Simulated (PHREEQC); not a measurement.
Make-up at 25 °C: 0.16 mol/kgw NH3, 0.0025 mol/kgw Na2SiO3 and 0.00042 mol/kgw (CH3)4NCl. Closed to the air; pH follows from the charge balance.

The numbers come from PHREEQC with the ion-association model, phreeqc.dat.

Problem. Give the saturation index SI = log(IAP/K) of SiO2(a) (SiO2), Quartz (SiO2), Chalcedony (SiO2), before anything precipitates. Which could form?

Solution. SiO2(a) -1.61; Quartz -0.34; Chalcedony -0.77. All of them are undersaturated. (pH 11.50.)

(CH3)4N+ isn't in the database: it is added as a free cation with an ion size of 4 Å.
